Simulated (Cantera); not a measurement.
**Ignition delay**

Mixture: C2H4 : O2 : N2 = 1 : 3 : 11.3 (molar parts), at 11300 Torr, adiabatic and at constant volume. Ignition delay is the time to a rise of 400 K.

Computed with Cantera and GRI-Mech 3.0 (53 species, 325 reactions). GRI-Mech 3.0 was tuned for natural gas; its chemistry of ethylene as a main component is partial and can be far from experiment. The pressure lies above the range GRI-Mech 3.0 was tuned for (to about 10 atm).

| T0 (K) | delay (ms) |
|---|---|
| 1275 | 0.188 |
| 1350 | 0.0413 |
| 1425 | 0.0113 |
| 1500 | 0.00458 |
| 1575 | 0.00257 |

```json
{
 "apparent activation energy between 1425 and 1575 K": "180 kJ/mol"
}
```
